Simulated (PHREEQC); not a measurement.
Make-up at 82 °C: 28 mmol/kgw HF, 99 mmol/kgw NaF and 1.6 mmol/kgw H4SiO4. Closed to the air; pH follows from the charge balance.

All values are PHREEQC results (ion-association model, phreeqc.dat), not measurements.

Question: Give the saturation index SI = log(IAP/K) of SiO2(a) (SiO2), Quartz (SiO2), Chalcedony (SiO2), before anything precipitates. Which could form?

Answer: SiO2(a) -5.00; Quartz -4.04; Chalcedony -4.32. All of them are undersaturated. (pH 4.27.)

Constants without temperature data keep their 25 °C values here. SiF6-2 is the database's only silicon fluoride.
